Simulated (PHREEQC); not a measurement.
Part of a PHREEQC output (ion-association model, wateq4f.dat) (species under 1e-09 mol/kgw left out):

```
Initial solution 1.

-----------------------------Solution composition------------------------------

	Elements           Molality       Moles

	B                 4.900e-04   4.900e-04
	Fe(3)             5.300e-03   5.300e-03
	K                 5.800e-03   5.800e-03
	N(5)              1.590e-02   1.590e-02

----------------------------Description of solution----------------------------

                                       pH  =   3.329      Charge balance
                                       pe  =   4.000
                        Activity of water  =   1.000
                 Ionic strength (mol/kgw)  =   2.474e-02
                       Mass of water (kg)  =   1.000e+00
                 Total alkalinity (eq/kg)  =  -4.800e-03
                       Temperature (°C)  =  25.00
                  Electrical balance (eq)  =   5.623e-12
 Percent error, 100*(Cat-|An|)/(Cat+|An|)  =   0.00
                               Iterations  =   9
                                  Total H  = 1.110208e+02
                                  Total O  = 5.556172e+01

----------------------------Distribution of species----------------------------

                                               Log       Log       Log    mole V
   Species          Molality    Activity  Molality  Activity     Gamma  cm³/mol

   H+              5.322e-04   4.691e-04    -3.274    -3.329    -0.055      0.00
   H2O             5.551e+01   9.995e-01     1.744    -0.000     0.000     18.07
B             4.900e-04
   H3BO3           4.900e-04   4.928e-04    -3.310    -3.307     0.002     (0)
Fe(3)         5.300e-03
   FeOH+2          2.194e-03   1.220e-03    -2.659    -2.914    -0.255     (0)
   Fe(OH)2+        9.943e-04   8.606e-04    -3.002    -3.065    -0.063     (0)
   Fe2(OH)2+4      4.479e-04   4.005e-05    -3.349    -4.397    -1.049     (0)
   Fe3(OH)4+5      3.132e-04   7.202e-06    -3.504    -5.143    -1.638     (0)
   Fe+3            2.758e-04   8.867e-05    -3.559    -4.052    -0.493     (0)
   Fe(OH)3         2.349e-07   2.362e-07    -6.629    -6.627     0.002     (0)
K             5.800e-03
   K+              5.800e-03   4.964e-03    -2.237    -2.304    -0.068     (0)
N(5)          1.590e-02
   NO3-            1.590e-02   1.355e-02    -1.799    -1.868    -0.069     (0)

------------------------------Saturation indices-------------------------------

  Phase               SI** log IAP   log K(298 K,   1 atm)

  Fe(OH)3(a)        1.04      5.93    4.89  Fe(OH)3
  Goethite          6.93      5.93   -1.00  FeOOH
  H2(g)           -14.66    -17.81   -3.15  H2
  H2O(g)           -1.51     -0.00    1.51  H2O
  Hematite         15.88     11.87   -4.01  Fe2O3
  Maghemite         5.48     11.87    6.39  Fe2O3
  O2(g)           -53.87    -56.77   -2.89  O2

**For a gas, SI = log10(fugacity). Fugacity = pressure * phi / 1 atm.
  For ideal gases, phi = 1.
```

Question: What share of the Fe does its main species hold, and what mean charge does dissolved Fe carry?

Answer: FeOH+2 holds 41 % of the Fe; over all its species the charge per Fe is 1.81.

No solid was allowed to form. Examples of supersaturated solids here: Fe(OH)3(a), Hematite (slow to form). Others may be too. Complexes and solids missing from the database can't appear. Rows of some solids may be left out of the saturation table. The pe isn't typed and stays at its default of 4, so the indices of metals, sulfur and redox gases mean little.
